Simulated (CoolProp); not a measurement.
A single-stage vapour-compression cycle with the fluid: evaporating at 285.15 K (dew point), condensing at 344.15 K (bubble point), superheat 5 K, subcooling 5 K, compressor efficiency 0.8, no pressure losses. The same conditions are run with several fluids, on thermodynamics alone (safety and materials aside).

The numbers come from the reference Helmholtz-energy equation of state of each fluid (R245ca: Zhou 2016; R245fa: Akasaka 2015; R21: Platzer 1990; R1224YDZ: Akasaka 2023; R1336mzz(E): Akasaka 2023; CF3OCH3 (HFE-143m): Akasaka 2012) in CoolProp. The equations of Platzer and Polt are older, rougher fits.

| fluid | cooling COP | pressure ratio | discharge temperature (K) | refrigerating effect (kJ/kg) | volumetric capacity (kJ/m³) |
|---|---|---|---|---|---|
| R245ca | 3.03 | 7.62 | 346.9 | 140 | 471 |
| R245fa | 2.98 | 6.99 | 348.5 | 130 | 668 |
| R21 | 3.24 | 6.04 | 388.6 | 183 | 924 |
| R1224YDZ | 2.97 | 6.48 | 347.3 | 111 | 646 |
| R1336mzz(E) | 2.73 | 6.37 | 344.1 | 86.9 | 745 |
| CF3OCH3 (HFE-143m) | 2.68 | 4.75 | 355.3 | 111 | 1990 |

The compression ends wet for: R1336mzz(E).
